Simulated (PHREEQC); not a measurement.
Dissolve 0.0016 mol NiCl2, 3.3e-05 mol NaCl and 0.24 mol H2SO4 per kg of water at 25 °C. Closed to the air; pH follows from the charge balance.

Equilibrium calculation in PHREEQC: ion-association model, wateq4f.dat.

Each row changes one thing in this solution. No solid was allowed to form.

| case | pH | ionic strength (mol/kgw) | HSO4- (mol/kgw) | SO4-2 (mol/kgw) |
|---|---|---|---|---|
| as made | 0.68 | 0.301 | 0.211 | 0.0288 |
| diluted 2-fold with water | 0.94 | [?] | [?] | [?] |
| NaCl left out | 0.68 | 0.301 | 0.211 | 0.0288 |
| NiCl2 replaced by SrCl2 at the same molality | 0.68 | 0.301 | 0.211 | 0.0288 |
| H2SO4 from 0.24 to 1.2 mol/kgw | 0.03 | 1.32 | [?] | [?] |

### Question
Some entries are withheld; supply them.

### Answer

- diluted 2-fold with water, ionic strength (mol/kgw): 0.164
- diluted 2-fold with water, HSO4- (mol/kgw): 0.0987
- diluted 2-fold with water, SO4-2 (mol/kgw): 0.0211
- H2SO4 from 0.24 to 1.2 mol/kgw, HSO4- (mol/kgw): 1.14
- H2SO4 from 0.24 to 1.2 mol/kgw, SO4-2 (mol/kgw): 0.0564

The ionic strength passes 0.7 mol/kgw, the rough limit of the ion-association models, in H2SO4 from 0.24 to 1.2 mol/kgw. Complexes and solids missing from the database can't appear. Some of these states are supersaturated (in Celestite, for instance).
